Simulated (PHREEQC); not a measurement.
Part of a PHREEQC output (ion-association model, wateq4f.dat) (species under 1e-09 mol/kgw left out):

```
Initial solution 1.

-----------------------------Solution composition------------------------------

	Elements           Molality       Moles

	B                 1.990e-01   1.990e-01
	Cu(2)             9.800e-02   9.800e-02
	F                 7.956e-01   7.956e-01

----------------------------Description of solution----------------------------

                                       pH  =   2.380      Charge balance
                                       pe  =   4.000
                        Activity of water  =   0.995
                 Ionic strength (mol/kgw)  =   2.971e-01
                       Mass of water (kg)  =   1.000e+00
                 Total alkalinity (eq/kg)  =  -5.996e-01
                       Temperature (°C)  =  25.00
                  Electrical balance (eq)  =   1.067e-12
 Percent error, 100*(Cat-|An|)/(Cat+|An|)  =   0.00
                               Iterations  =  12
                                  Total H  = 1.110402e+02
                                  Total O  = 5.551879e+01

----------------------------Distribution of species----------------------------

                                               Log       Log       Log    mole V
   Species          Molality    Activity  Molality  Activity     Gamma  cm³/mol

   H+              5.321e-03   4.164e-03    -2.274    -2.380    -0.106      0.00
   H2O             5.551e+01   9.947e-01     1.744    -0.002     0.000     18.07
B             1.990e-01
   BF4-            1.898e-01   1.220e-01    -0.722    -0.914    -0.192     (0)
   BF3OH-          6.953e-03   4.468e-03    -2.158    -2.350    -0.192     (0)
   H3BO3           1.241e-03   1.329e-03    -2.906    -2.877     0.030     (0)
   BF2(OH)2-       9.462e-04   6.081e-04    -3.024    -3.216    -0.192     (0)
   BF(OH)3-        1.318e-06   8.467e-07    -5.880    -6.072    -0.192     (0)
Cu(2)         9.800e-02
   Cu+2            9.688e-02   2.819e-02    -1.014    -1.550    -0.536     (0)
   CuF+            1.119e-03   8.213e-04    -2.951    -3.086    -0.134     (0)
   CuOH+           9.778e-08   6.734e-08    -7.010    -7.172    -0.162     (0)
   Cu2(OH)2+2      6.847e-09   1.984e-09    -8.165    -8.702    -0.538     (0)
F             7.956e-01
   BF4-            1.898e-01   1.220e-01    -0.722    -0.914    -0.192     (0)
   HF              9.336e-03   9.997e-03    -2.030    -2.000     0.030     (0)
   BF3OH-          6.953e-03   4.468e-03    -2.158    -2.350    -0.192     (0)
   F-              2.373e-03   1.601e-03    -2.625    -2.796    -0.171     (0)
   CuF+            1.119e-03   8.213e-04    -2.951    -3.086    -0.134     (0)
   BF2(OH)2-       9.462e-04   6.081e-04    -3.024    -3.216    -0.192     (0)
   H2F2            2.432e-04   2.605e-04    -3.614    -3.584     0.030     (0)
   HF2-            9.101e-05   6.140e-05    -4.041    -4.212    -0.171     (0)
   BF(OH)3-        1.318e-06   8.467e-07    -5.880    -6.072    -0.192     (0)

------------------------------Saturation indices-------------------------------

  Phase               SI** log IAP   log K(298 K,   1 atm)

  Cu(OH)2          -5.43      3.21    8.64  Cu(OH)2
  CuF2             -6.52     -7.14   -0.62  CuF2
  CuF2:2H2O        -2.60     -7.15   -4.55  CuF2:2H2O
  H2(g)           -12.76    -15.91   -3.15  H2
  H2O(g)           -1.51     -0.00    1.51  H2O
  O2(g)           -57.67    -60.56   -2.89  O2
  Tenorite         -4.41      3.21    7.62  CuO

**For a gas, SI = log10(fugacity). Fugacity = pressure * phi / 1 atm.
  For ideal gases, phi = 1.
```

Q: What share of the Cu does its main species hold, and what mean charge does dissolved Cu carry?

A: Cu+2 holds 99 % of the Cu; over all its species the charge per Cu is 1.99.

Precipitation was switched off in this run. Complexes and solids missing from the database can't appear. Real BF4- forms and hydrolyses slowly; the run takes it at equilibrium. Rows of some solids may be left out of the saturation table. The pe isn't typed and stays at its default of 4, so the indices of metals, sulfur and redox gases mean little.
